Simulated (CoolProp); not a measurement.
A single-stage vapour-compression cycle with the fluid: evaporating at 211.15 K (dew point), condensing at 272.15 K (bubble point), superheat 5 K, subcooling 8 K, compressor efficiency 0.8, no pressure losses. The same conditions are run with several fluids, on thermodynamics alone (safety and materials aside).

Values from CoolProp's reference Helmholtz-energy equation of state of each fluid (C3F8 (R218): Lemmon 2006; ammonia: Gao 2020; CHF3 (R23): Penoncello 2003; R1123: Akasaka 2020; R115: Lemmon 2016; R410A: Lemmon 2003). Blends and air are pseudo-pure fits.

| fluid | cooling COP | pressure ratio | discharge temperature (K) | refrigerating effect (kJ/kg) | volumetric capacity (kJ/m³) |
|---|---|---|---|---|---|
| C3F8 (R218) | 1.98 | 14.6 | 272.1 | 65.1 | 191 |
| ammonia | 2.08 | 21.6 | 486.2 | 1220 | 223 |
| CHF3 (R23) | 2.00 | … | 339.7 | 151 | … |
| R1123 | 2.18 | 10.8 | 319.6 | 158 | 727 |
| R115 | … | … | 285.1 | 86.5 | … |
| R410A | … | … | 345.8 | 211 | 500 |

Problem. Some entries are withheld; supply them.

Solution. 
- CHF3 (R23), pressure ratio: 8.53
- CHF3 (R23), volumetric capacity (kJ/m³): 1810
- R115, cooling COP: 2.15
- R115, pressure ratio: 13.3
- R115, volumetric capacity (kJ/m³): 243
- R410A, cooling COP: 2.21
- R410A, pressure ratio: 13.6

The compression ends wet for: C3F8 (R218).
